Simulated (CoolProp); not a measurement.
A single-stage vapour-compression cycle with the fluid: evaporating at 267.15 K (dew point), condensing at 324.15 K (bubble point), superheat 10 K, subcooling 2 K, compressor efficiency 0.8, no pressure losses. The same conditions are run with several fluids, on thermodynamics alone (safety and materials aside).

The numbers come from the reference Helmholtz-energy equation of state of each fluid (carbonyl sulfide: Lemmon 2006; propylene: Lemmon 2013; n-butane: Bücker 2006; R236FA: Pan 2012; R1234yf: Lemmon 2022; R404A: Lemmon 2003) in CoolProp. Blends and air are pseudo-pure fits.

| fluid | cooling COP | pressure ratio | discharge temperature (K) | refrigerating effect (kJ/kg) | volumetric capacity (kJ/m³) |
|---|---|---|---|---|---|
| carbonyl sulfide | 2.85 | 4.28 | 393.6 | 208 | 3200 |
| propylene | 2.70 | 4.31 | 354.8 | 257 | 2520 |
| n-butane | 2.96 | 6.22 | 337.9 | 273 | 581 |
| R236FA | 2.76 | 7.16 | 331.1 | 102 | 581 |
| R1234yf | 2.59 | 5.20 | 335.9 | 100 | 1370 |
| R404A | 2.36 | 4.79 | 346.0 | 96.8 | 2290 |
